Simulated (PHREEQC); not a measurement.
PHREEQC input (ion-association model, phreeqc.dat):

```
SOLUTION 1
  temp 20
  units mol/kgw
  pH 7 charge
  C(4) 0.24
  K 0.24
  N(-3) 5.5e-05
  Cl 0.055
  Li 0.055
END
```

Output (species under 1e-08 mol/kgw left out):

```
Initial solution 1.

-----------------------------Solution composition------------------------------

	Elements           Molality       Moles

	C(4)              2.400e-01   2.400e-01
	Cl                5.500e-02   5.500e-02
	K                 2.400e-01   2.400e-01
	Li                5.500e-02   5.500e-02
	N(-3)             5.500e-05   5.500e-05

----------------------------Description of solution----------------------------

                                       pH  =   8.089      Charge balance
                                       pe  =   4.000
    Specific Conductance (µS/cm,  20°C)  = 23403
                        Density (g/cm³)  =   1.01511
                               Volume (L)  =   1.01103
                        Activity of water  =   0.990
                 Ionic strength (mol/kgw)  =   2.982e-01
                       Mass of water (kg)  =   1.000e+00
                 Total alkalinity (eq/kg)  =   2.401e-01
                       Total CO2 (mol/kg)  =   2.400e-01
                       Temperature (°C)  =  20.00
                  Electrical balance (eq)  =   2.477e-13
 Percent error, 100*(Cat-|An|)/(Cat+|An|)  =   0.00
                               Iterations  =   5
                                  Total H  = 1.112463e+02
                                  Total O  = 5.622309e+01

----------------------------Distribution of species----------------------------

                                               Log       Log       Log    mole V
   Species          Molality    Activity  Molality  Activity     Gamma  cm³/mol

   OH-             1.229e-06   8.312e-07    -5.910    -6.080    -0.170     -3.54
   H+              1.040e-08   8.153e-09    -7.983    -8.089    -0.106      0.00
   H2O             5.551e+01   9.900e-01     1.744    -0.004     0.000     18.05
C(4)          2.400e-01
   HCO3-           2.337e-01   1.691e-01    -0.631    -0.772    -0.140     25.47
   CO3-2           3.185e-03   8.735e-04    -2.497    -3.059    -0.562     -3.66
   CO2             3.133e-03   3.355e-03    -2.504    -2.474     0.030     34.19
   (CO2)2          1.628e-07   1.744e-07    -6.788    -6.759     0.030     68.37
Cl            5.500e-02
   Cl-             5.500e-02   3.784e-02    -1.260    -1.422    -0.162     18.36
K             2.400e-01
   K+              2.400e-01   1.640e-01    -0.620    -0.785    -0.165      9.25
Li            5.500e-02
   Li+             5.500e-02   4.047e-02    -1.260    -1.393    -0.133     -0.82
N(-3)         5.500e-05
   NH4+            5.343e-05   3.443e-05    -4.272    -4.463    -0.191     18.13
   NH3             1.569e-06   1.680e-06    -5.804    -5.775     0.030     24.19

------------------------------Saturation indices-------------------------------

  Phase               SI** log IAP   log K(293 K,   1 atm)

  CO2(g)           -1.07     -2.47   -1.41  CO2
  H2(g)           -24.22    -27.31   -3.09  H2
  H2O(g)           -1.64     -0.00    1.63  H2O
  NH3(g)           -7.68     -5.77    1.90  NH3
  O2(g)           -36.56    -39.42   -2.85  O2
  Sylvite          -3.08     -2.21    0.87  KCl

**For a gas, SI = log10(fugacity). Fugacity = pressure * phi / 1 atm.
  For ideal gases, phi = 1.
```

Precipitation was switched off in this run. Rows of some solids may be left out of the saturation table. The pe isn't typed and stays at its default of 4, so the indices of metals, sulfur and redox gases mean little.
